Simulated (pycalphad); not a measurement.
**The Al-Mg system**

Source of the numbers: pycalphad with the COST 507 light-alloy database (1999); pressure 1 atm. No gas phase is included, though pure Mg would boil below 1327 °C. The data set is of 1999 and partly superseded. Diffusion is slow at the low end, where real alloys seldom reach equilibrium.

Phases 1 to 3 are ordered by rising Mg content. The map covers 77 °C to 1327 °C; reactions that its mapper missed or could not classify are not listed.

| reaction on cooling | T (°C) | Mg in phase 1 (wt.%) | Mg in phase 2 (wt.%) | Mg in phase 3 (wt.%) |
|---|---|---|---|---|
| LIQUID → FCC_A1 + ALMG_BETA | … | 15.2 | … | 36.4 |
| LIQUID → ALMG_BETA + ALMG_GAMMA | 449.5 | 36.4 | 39.9 | 45.4 |
| LIQUID → ALMG_GAMMA + HCP_A3 | … | 57.5 | … | 87.3 |

Problem. Some entries are withheld; supply them.

Solution. 
- LIQUID → FCC_A1 + ALMG_BETA, T (°C): 450.5
- LIQUID → FCC_A1 + ALMG_BETA, Mg in phase 2 (wt.%): 33.9
- LIQUID → ALMG_GAMMA + HCP_A3, T (°C): 436.3
- LIQUID → ALMG_GAMMA + HCP_A3, Mg in phase 2 (wt.%): 66.7

Database names, with the compositions (at.%) that they take in these runs: ALMG_GAMMA: Mg 49-60 Al 40-51; ALMG_BETA: Al 61 Mg 39. FCC_A1 is fcc; HCP_A3 is hcp.
